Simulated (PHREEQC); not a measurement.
PHREEQC input (acid-base model without metal-ligand complexes, phreeqc.dat):

```
SOLUTION 1
  temp 5
  units mol/kgw
  pH 7 charge
  Br 2.2
  Na 2.2
  B 0.098
  Si 0.00017
END
```

Output:

```
Initial solution 1.

-----------------------------Solution composition------------------------------

	Elements           Molality       Moles

	B                 9.800e-02   9.800e-02
	Br                2.200e+00   2.200e+00
	Na                2.200e+00   2.200e+00
	Si                1.700e-04   1.700e-04

----------------------------Description of solution----------------------------

                                       pH  =   5.183      Charge balance
                                       pe  =   4.000
    Specific Conductance (µS/cm,   5°C)  = 84735
                        Density (g/cm³)  =   1.16815
                               Volume (L)  =   1.05503
                        Activity of water  =   0.924
                 Ionic strength (mol/kgw)  =   2.200e+00
                       Mass of water (kg)  =   1.000e+00
                 Total alkalinity (eq/kg)  =   1.274e-14
                       Temperature (°C)  =   5.00
                  Electrical balance (eq)  =  -1.293e-14
 Percent error, 100*(Cat-|An|)/(Cat+|An|)  =  -0.00
                               Iterations  =   6
                                  Total H  = 1.113071e+02
                                  Total O  = 5.580090e+01

----------------------------Distribution of species----------------------------

                                               Log       Log       Log    mole V
   Species          Molality    Activity  Molality  Activity     Gamma  cm³/mol

   H+              8.992e-06   6.557e-06    -5.046    -5.183    -0.137      0.00
   OH-             4.918e-10   2.625e-10    -9.308    -9.581    -0.273     -1.98
   H2O             5.551e+01   9.235e-01     1.744    -0.035     0.000     18.02
B             9.800e-02
   H3BO3           9.799e-02   1.626e-01    -1.009    -0.789     0.220     37.15
   H2BO3-          8.987e-06   9.651e-06    -5.046    -5.015     0.031     (0)
Br            2.200e+00
   Br-             2.200e+00   1.104e+00     0.342     0.043    -0.299     24.12
H(0)          4.540e-22
   H2              2.270e-22   3.768e-22   -21.644   -21.424     0.220     28.63
Na            2.200e+00
   Na+             2.200e+00   1.888e+00     0.342     0.276    -0.067     -0.78
   NaOH            2.986e-20   4.956e-20   -19.525   -19.305     0.220     (0)
O(0)          0.000e+00
   O2              0.000e+00   0.000e+00   -56.740   -56.520     0.220     28.29
Si            1.700e-04
   H4SiO4          1.700e-04   2.821e-04    -3.770    -3.550     0.220     54.40
   H3SiO4-         5.089e-09   2.861e-09    -8.293    -8.543    -0.250     28.19
   H2SiO4-2        4.444e-17   6.834e-18   -16.352   -17.165    -0.813     (0)

------------------------------Saturation indices-------------------------------

  Phase               SI** log IAP   log K(278 K,   1 atm)

  Chalcedony        0.32     -3.48   -3.80  SiO2
  H2(g)           -18.39    -21.42   -3.03  H2
  H2O(g)           -2.09     -0.03    2.06  H2O
  O2(g)           -53.81    -56.52   -2.71  O2
  Quartz            0.82     -3.48   -4.30  SiO2
  SiO2(a)          -0.59     -3.48   -2.89  SiO2

**For a gas, SI = log10(fugacity). Fugacity = pressure * phi / 1 atm.
  For ideal gases, phi = 1.
```

No solid was allowed to form. Saturation is exceeded, for instance for Quartz (slow to form), Chalcedony (slow to form); the values hold only as long as no solid forms. Ionic strength above about 0.7 mol/kgw puts this run outside the model's range. Away from 25 °C the constants follow the database's enthalpies or fits; those with neither stay at their 25 °C values. Rows of some solids may be left out of the saturation table. The pe isn't typed and stays at its default of 4, so the indices of metals, sulfur and redox gases mean little. Solids whose constants lack an enthalpy keep their 25 °C log K in the table.
